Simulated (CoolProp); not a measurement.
A single-stage vapour-compression cycle with the fluid: evaporating at 288.15 K (dew point), condensing at 324.15 K (bubble point), superheat 10 K, subcooling 5 K, compressor efficiency 0.7, no pressure losses. The same conditions are run with several fluids, on thermodynamics alone (safety and materials aside).

Values from CoolProp's reference Helmholtz-energy equation of state of each fluid (carbonyl sulfide: Lemmon 2006; R123: Younglove 1994; propane: Lemmon 2009; diethyl ether: Thol 2014; propylene: Lemmon 2013; R236FA: Pan 2012).

```
fluid             cooling COP  pressure ratio  discharge temperature (K)  refrigerating effect (kJ/kg)  volumetric capacity (kJ/m³)
----------------  -----------  --------------  -------------------------  ----------------------------  ---------------------------
carbonyl sulfide         4.69            2.34                        [?]                           221                          [?]
R123                     5.11            3.53                      343.6                           150                          592
propane                  4.65            2.39                      344.6                           285                         4270
diethyl ether            5.09            3.67                      337.9                           318                          468
propylene                4.58            2.35                      349.4                           287                         5070
R236FA                   4.85            3.12                      334.1                           121                          [?]
```

Q: Complete the blanks.

A: 
- carbonyl sulfide, discharge temperature (K): 373.9
- carbonyl sulfide, volumetric capacity (kJ/m³): 6040
- R236FA, volumetric capacity (kJ/m³): 1520
